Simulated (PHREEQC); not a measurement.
PHREEQC input (ion-association model, phreeqc.dat):

```
SOLUTION 1
  temp 25
  pressure 50
  units mol/kgw
  pH 7 charge
  Cl 0.0061
  S(6) 0.13065
  Mn(2) 0.13
  Mg 0.00065
END
```

Output (species under 1e-10 mol/kgw left out):

```
Initial solution 1.

-----------------------------Solution composition------------------------------

	Elements           Molality       Moles

	Cl                6.100e-03   6.100e-03
	Mg                6.500e-04   6.500e-04
	Mn(2)             1.300e-01   1.300e-01
	S(6)              1.307e-01   1.307e-01

----------------------------Description of solution----------------------------

                                       pH  =   2.756      Charge balance
                                       pe  =   4.000
    Specific Conductance (µS/cm,  25°C)  = 11709
                        Density (g/cm³)  =   1.01765
                               Volume (L)  =   1.00224
                        Activity of water  =   0.996
                 Ionic strength (mol/kgw)  =   2.851e-01
                       Mass of water (kg)  =   1.000e+00
                 Total alkalinity (eq/kg)  =  -6.100e-03
                       Temperature (°C)  =  25.00
                           Pressure (atm)  = 50.00
                  Electrical balance (eq)  =  -1.400e-10
 Percent error, 100*(Cat-|An|)/(Cat+|An|)  =  -0.00
                               Iterations  =  14
                                  Total H  = 1.110185e+02
                                  Total O  = 5.602882e+01

----------------------------Distribution of species----------------------------

                                               Log       Log       Log    mole V
   Species          Molality    Activity  Molality  Activity     Gamma  cm³/mol

   H+              2.237e-03   1.755e-03    -2.650    -2.756    -0.105      0.00
   H2O             5.551e+01   9.964e-01     1.744    -0.002     0.000     18.03
Cl            6.100e-03
   Cl-             5.631e-03   3.885e-03    -2.249    -2.411    -0.161     18.56
   MnCl+           4.684e-04   3.356e-04    -3.329    -3.474    -0.145     -2.58
   MnCl2           4.634e-07   4.948e-07    -6.334    -6.306     0.029     85.89
   MnCl3-          8.330e-10   5.969e-10    -9.079    -9.224    -0.145     44.60
Mg            6.500e-04
   MgSO4           3.545e-04   3.785e-04    -3.450    -3.422     0.029      5.98
   Mg+2            2.955e-04   9.430e-05    -3.529    -4.025    -0.496    -20.41
Mn(2)         1.300e-01
   Mn+2            7.115e-02   2.102e-02    -1.148    -1.677    -0.529    -16.83
   MnSO4           5.838e-02   6.234e-02    -1.234    -1.205     0.029     22.71
   MnCl+           4.684e-04   3.356e-04    -3.329    -3.474    -0.145     -2.58
   MnCl2           4.634e-07   4.948e-07    -6.334    -6.306     0.029     85.89
   MnCl3-          8.330e-10   5.969e-10    -9.079    -9.224    -0.145     44.60
   MnOH+           4.291e-10   3.075e-10    -9.367    -9.512    -0.145     (0)
S(6)          1.307e-01
   SO4-2           6.805e-02   1.748e-02    -1.167    -1.758    -0.590     16.16
   MnSO4           5.838e-02   6.234e-02    -1.234    -1.205     0.029     22.71
   HSO4-           3.863e-03   2.840e-03    -2.413    -2.547    -0.134     40.61
   MgSO4           3.545e-04   3.785e-04    -3.450    -3.422     0.029      5.98

------------------------------Saturation indices-------------------------------

  Phase               SI** log IAP   log K(298 K,  50 atm)

  H2(g)           -13.56    -16.69   -3.13  H2
  H2O(g)           -1.49     -0.00    1.49  H2O
  Hausmannite     -36.00     25.01   61.01  Mn3O4
  Manganite       -14.74     10.59   25.32  MnOOH
  O2(g)           -56.14    -59.06   -2.92  O2
  Pyrochroite     -11.35      3.83   15.18  Mn(OH)2
  Pyrolusite      -24.01     17.34   41.35  MnO2:H2O

**For a gas, SI = log10(fugacity). Fugacity = pressure * phi / 1 atm.
  For ideal gases, phi = 1.
```

This is a speciation only: nothing precipitates in the calculation. Species that the database lacks are ignored. Under pressure, the constants of complexes without a molar volume in the database are unreliable. Rows of some solids may be left out of the saturation table. The pe isn't typed and stays at its default of 4, so the indices of metals, sulfur and redox gases mean little. Solids without a molar volume get a wrong pressure term in the table.
